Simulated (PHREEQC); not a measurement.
Synthetic water in mmol/kgw, 65 °C, pH 7.1:

| constituent | mmol/kgw |
|---|---|
| Na | 98.2 |
| K | 1.11 |
| Ca | 1.07 |
| Mg | 13.4 |
| Cl | 103 |
| S(6) | 14.8 |
| Alkalinity (meq/kgw) | 0.0494 |
| Ba | 0.02 |

Valence states are taken as typed.

Model: Pitzer model, pitzer.dat, run in PHREEQC.

This is a speciation only: nothing precipitates in the calculation.

Problem. Order these C species by the share of C that they hold, largest first: CO2, HCO3-, CO3-2, MgCO3.

Solution. HCO3- (89 %), CO2 (10 %), MgCO3 (0.34 %), CO3-2 (0.27 %)

The pH is 7.10 and the ionic strength 0.160 mol/kgw. The solution is supersaturated, for example in Barite, so a real one may precipitate; this is no full list. Complexes and solids missing from the database can't appear. At this temperature some constants are extrapolated from 25 °C, and those without enthalpy data are left unchanged.
